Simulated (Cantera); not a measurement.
A closed system holds: 1 mol CO, 0.17 mol NH3, at 1700 K and 7.00 bar.

Equilibrium computed with Cantera from the NASA thermochemical tables; the gas is ideal and each condensed phase is pure. Candidate condensed phases: C, C6H6, C7H8, C8H18, H2O; 136 gas species. The numbers say what is thermodynamically allowed, not how fast it happens.

Base state: CO 0.746, H2 0.189, N2 0.0633, CO2 0.000550, H2O 0.000477, HCN 0.000401, CH4 0.000275, H 2.42e-5 (mole fractions); condensed: C(graphite).

What changes in the equilibrium state with this change: NH3 from 0.17 to 0.1 mol?


| species | before | after |
|---|---|---|
| CO | 0.746 | 0.833 |
| H2 | 0.189 | 0.124 |
| N2 | 0.0633 | 0.0416 |
| CH4 | 0.000275 | 0.000119 |
| HCN | 0.000401 | 0.000263 |
| HNC | 1.20e-5 | 7.88e-6 |
| C2H2 (acetylene) | 1.39e-5 | 9.13e-6 |
| C(graphite), mol | 0.000412 | 0.000749 |

What changes in the equilibrium state with this change: CO replaced by C3H6?


```tsv
species	before	after
H2	0.189	0.967
N2	0.0633	0.0253
CH4	0.000275	0.00717
CO	0.746	0
CO2	0.000550	0
H2O	0.000477	0
C2H4	8.97e-7	2.34e-5
C(graphite), mol	0.000412	2.97
```
